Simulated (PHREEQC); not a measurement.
**Metal-bearing waste water**

Solution (25 °C): 126 mmol/kgw FeCl3, 1.1 mmol/kgw MgSO4, 110 mmol/kgw H2SO4 and 2.1 mmol/kgw Na2SO4. Closed to the air; pH follows from the charge balance.

The numbers come from PHREEQC with the ion-association model, phreeqc.dat.

Q: Give the saturation index SI = log(IAP/K) of Halite (NaCl), Hematite (Fe2O3), Fe(OH)3(a) (Fe(OH)3), Goethite (FeOOH), before anything precipitates. Which could form?

A: Halite -4.77; Hematite +3.62; Fe(OH)3(a) -5.09; Goethite +0.80. Supersaturated: Hematite, Goethite. (pH 0.92.)

A positive SI says that a solid can form, not how fast.
